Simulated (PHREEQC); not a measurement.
Synthetic water in mg/kgw, 19 °C, pH 8.29, pe 10:

```tsv
constituent	mg/kgw
Na	37.2
K	5.26
Ca	30.3
Mg	26.1
Cl	40.4
S(6) as SO4	48
Alkalinity as HCO3	189
Ba	2.75
Pb	4.18
Sr	3.37
Zn	3.2
```

Na is adjusted to close the charge balance.
Valence states are taken as typed.

Computed with PHREEQC (ion-association model, phreeqc.dat).

### Question
The ionic strength comes out as 0.00710 mol/kgw. What activity coefficients do Cl-, Ba+2, Zn+2, Sr+2, MgHCO3+ get?

### Answer
Cl- 0.91, Ba+2 0.70, Zn+2 0.71, Sr+2 0.71, MgHCO3+ 0.92.

Precipitation was switched off in this run. Examples of supersaturated solids here: Barite, Cerussite. Others may be too. Complexes and solids missing from the database can't appear. The database's zinc carbonate complexes are estimates, stronger than later reviews accept.
